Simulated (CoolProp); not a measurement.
R1234ze(Z) at 293.15 K and 0.0897 MPa is throttled through a valve to 0.0383 MPa with no heat exchange. Each further row changes one setting.

The numbers come from the reference Helmholtz-energy equation of state, Akasaka 2019 in CoolProp.

| case | temperature change (K) | final density (kg/m³) |
|---|---|---|
| as stated | ___ | ___ |
| outlet pressure 0.0115 MPa | ___ | ___ |
| outlet pressure 0.0498 MPa | ___ | ___ |

Question: What belongs in the gaps?

Answer: 
- as stated, temperature change (K): -2.2
- as stated, final density (kg/m³): 1.84
- outlet pressure 0.0115 MPa, temperature change (K): -3.4
- outlet pressure 0.0115 MPa, final density (kg/m³): 0.547
- outlet pressure 0.0498 MPa, temperature change (K): -1.7
- outlet pressure 0.0498 MPa, final density (kg/m³): 2.39
